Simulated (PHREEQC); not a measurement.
PHREEQC input (ion-association model, phreeqc.dat):

```
SOLUTION 1
  temp 25
  units mol/kgw
  pH 7 charge
  C(4) 0.031
  K 0.062
  B 0.0041
END
```

Output (species under 1e-08 mol/kgw left out):

```
Initial solution 1.

-----------------------------Solution composition------------------------------

	Elements           Molality       Moles

	B                 4.100e-03   4.100e-03
	C(4)              3.100e-02   3.100e-02
	K                 6.200e-02   6.200e-02

----------------------------Description of solution----------------------------

                                       pH  =  10.770      Charge balance
                                       pe  =   4.000
    Specific Conductance (µS/cm,  25°C)  = 6802
                        Density (g/cm³)  =   1.00100
                               Volume (L)  =   1.00355
                        Activity of water  =   0.998
                 Ionic strength (mol/kgw)  =   8.822e-02
                       Mass of water (kg)  =   1.000e+00
                 Total alkalinity (eq/kg)  =   6.200e-02
                       Total CO2 (mol/kg)  =   3.100e-02
                       Temperature (°C)  =  25.00
                  Electrical balance (eq)  =  -1.941e-17
 Percent error, 100*(Cat-|An|)/(Cat+|An|)  =  -0.00
                               Iterations  =   9
                                  Total H  = 1.110263e+02
                                  Total O  = 5.561229e+01

----------------------------Distribution of species----------------------------

                                               Log       Log       Log    mole V
   Species          Molality    Activity  Molality  Activity     Gamma  cm³/mol

   OH-             7.723e-04   5.955e-04    -3.112    -3.225    -0.113     -3.76
   H2O             5.551e+01   9.983e-01     1.744    -0.001     0.000     18.07
B             4.100e-03
   H2BO3-          4.009e-03   3.160e-03    -2.397    -2.500    -0.103     (0)
   H3BO3           9.132e-05   9.319e-05    -4.039    -4.031     0.009     39.23
C(4)          3.100e-02
   CO3-2           2.622e-02   1.051e-02    -1.581    -1.978    -0.397     -4.23
   HCO3-           4.781e-03   3.804e-03    -2.321    -2.420    -0.099     25.13
   CO2             1.425e-07   1.454e-07    -6.846    -6.837     0.009     34.43
K             6.200e-02
   K+              6.200e-02   4.795e-02    -1.208    -1.319    -0.112      9.23

------------------------------Saturation indices-------------------------------

  Phase               SI** log IAP   log K(298 K,   1 atm)

  CO2(g)           -5.37     -6.84   -1.47  CO2
  H2(g)           -29.59    -32.69   -3.10  H2
  H2O(g)           -1.50     -0.00    1.50  H2O
  O2(g)           -24.11    -27.00   -2.89  O2

**For a gas, SI = log10(fugacity). Fugacity = pressure * phi / 1 atm.
  For ideal gases, phi = 1.
```

This is a speciation only: nothing precipitates in the calculation. Species that the database lacks are ignored. Rows of some solids may be left out of the saturation table. The pe isn't typed and stays at its default of 4, so the indices of metals, sulfur and redox gases mean little. The printed conductance leaves out ions that have no diffusion coefficient in the database.
